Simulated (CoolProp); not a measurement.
A single-stage vapour-compression cycle with the fluid: evaporating at 308.15 K (dew point), condensing at 368.15 K (bubble point), superheat 2 K, subcooling 5 K, compressor efficiency 0.7, no pressure losses. The same conditions are run with several fluids, on thermodynamics alone (safety and materials aside).

Model: reference Helmholtz-energy equation of state of each fluid (R1234ze(Z): Akasaka 2019; R1336mzz(Z): McLinden 2020; n-hexane: Thol 2019; ethanol: Schroeder 2014; ammonia: Gao 2020; isohexane: Lemmon 2006), in CoolProp.

```
fluid        cooling COP  pressure ratio  discharge temperature (K)  refrigerating effect (kJ/kg)  volumetric capacity (kJ/m³)
-----------  -----------  --------------  -------------------------  ----------------------------  ---------------------------
R1234ze(Z)             …            4.89                      378.9                           124                         1500
R1336mzz(Z)         2.56            5.85                      368.1                          93.9                          676
n-hexane               …            7.06                      368.2                           228                          238
ethanol             3.15            13.7                      454.5                             …                          188
ammonia                …            4.20                      459.1                           838                         8650
isohexane           2.72            6.48                      368.1                           211                          304
```

Some entries are withheld; supply them.


- R1234ze(Z), cooling COP: 2.67
- n-hexane, cooling COP: 2.77
- ethanol, refrigerating effect (kJ/kg): 760
- ammonia, cooling COP: 2.69

The compression ends wet for: R1336mzz(Z); n-hexane; isohexane.
